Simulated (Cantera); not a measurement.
A closed system holds: 1 mol Ti, 1.6 mol NH3, 16 mol CO, held at 1550 °C and 13.0 bar.

Cantera equilibrium calculation (NASA polynomials, part measured and part estimated; ideal gas, pure solids and liquids). Candidate condensed phases: C, C6H6, C7H8, C8H18, H2O, Ti, TiC, TiN, TiO, TiO2, Ti2O3, Ti3O5, Ti4O7; 139 gas species. The numbers say what is thermodynamically allowed, not how fast it happens.

Base state: CO 0.817, H2 0.136, N2 0.0454, CO2 0.000565, HCN 0.000539, H2O 0.000368, CH4 0.000172, H 4.43e-5 (mole fractions); condensed: C(graphite) + Ti3O5(s).

Q: What changes in the equilibrium state with this change: CO from 16 to 1.2 mol?

A: 
| species | before | after |
|---|---|---|
| H2 | 0.136 | 0.613 |
| CO | 0.817 | 0.307 |
| N2 | 0.0454 | 0.0769 |
| NH3 | 3.87e-6 | 4.81e-5 |
| CH4 | 0.000172 | 0.00128 |
| H2O | 0.000368 | 0.00169 |
| CO2 | 0.000565 | 0.000216 |
| H | 4.43e-5 | 9.41e-5 |
| C(graphite), mol | 1.67 | 0 |
| Ti3O5(s), mol | 0.333 | 0 |
| TiN(s), mol | 0 | 1.00 |
TiN: taken at fixed stoichiometry.
